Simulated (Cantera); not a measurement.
A closed system holds: 1 mol Si2H6, 6.9 mol H2O, a varied amount of N2, equilibrated at 37.0 Pa.

These are equilibrium values from Cantera (NASA tables, ideal gas, pure condensed phases), not measurements of a reactor. Candidate condensed phases: H2O, Si, SiO2, Si2N2O, Si3N4; 35 gas species. The feed counts by its element totals alone. The tables hold silica as quartz up to 1696 K and as liquid above; real silica turns to tridymite and cristobalite and melts near 1996 K. Rates play no part.

**Question.** What condenses at these points (T in K, n(N2) in mol): (1448, 31); (1948, 82); (1348, 59); (1998, 31); (1998, 43)?

**Answer.** 
| T (K) | n(N2) in mol | condensed phases | Si condensed (%) |
|---|---|---|---|
| 1448 | 31 | SiO2 | 100.0 |
| 1948 | 82 | gas only | 0.0 |
| 1348 | 59 | SiO2 | 100.0 |
| 1998 | 31 | gas only | 0.0 |
| 1998 | 43 | gas only | 0.0 |
